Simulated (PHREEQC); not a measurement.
Part of a PHREEQC output (ion-association model, phreeqc.dat) (species under 1e-09 mol/kgw left out):

```
Initial solution 1.

-----------------------------Solution composition------------------------------

	Elements           Molality       Moles

	F                 9.400e-03   9.400e-03

----------------------------Description of solution----------------------------

                                       pH  =   2.812      Charge balance
                                       pe  =   4.000
    Specific Conductance (µS/cm,  67°C)  = 1328
                        Density (g/cm³)  =   0.97953
                               Volume (L)  =   1.02109
                        Activity of water  =   1.000
                 Ionic strength (mol/kgw)  =   1.612e-03
                       Mass of water (kg)  =   1.000e+00
                 Total alkalinity (eq/kg)  =  -9.400e-03
                       Temperature (°C)  =  67.00
                  Electrical balance (eq)  =  -2.348e-17
 Percent error, 100*(Cat-|An|)/(Cat+|An|)  =  -0.00
                               Iterations  =   8
                                  Total H  = 1.110218e+02
                                  Total O  = 5.550622e+01

----------------------------Distribution of species----------------------------

                                               Log       Log       Log    mole V
   Species          Molality    Activity  Molality  Activity     Gamma  cm³/mol

   H+              1.612e-03   1.540e-03    -2.793    -2.812    -0.020      0.00
   H2O             5.551e+01   9.998e-01     1.744    -0.000     0.000     18.39
F             9.400e-03
   HF              7.735e-03   7.738e-03    -2.112    -2.111     0.000     13.69
   F-              1.559e-03   1.485e-03    -2.807    -2.828    -0.021     -2.05
   HF2-            5.294e-05   5.042e-05    -4.276    -4.297    -0.021     22.54

------------------------------Saturation indices-------------------------------

  Phase               SI** log IAP   log K(340 K,   1 atm)

  H2(g)           -13.80    -16.93   -3.14  H2
  H2O(g)           -0.57     -0.00    0.57  H2O
  O2(g)           -43.55    -46.63   -3.08  O2

**For a gas, SI = log10(fugacity). Fugacity = pressure * phi / 1 atm.
  For ideal gases, phi = 1.
```

What share of the F does its main species hold, and what mean charge does dissolved F carry?

HF holds 82 % of the F; over all its species the charge per F is -0.17.

Precipitation was switched off in this run. Constants without temperature data keep their 25 °C values here. Rows of some solids may be left out of the saturation table. The pe isn't typed and stays at its default of 4, so the indices of metals, sulfur and redox gases mean little. Solids whose constants lack an enthalpy keep their 25 °C log K in the table.
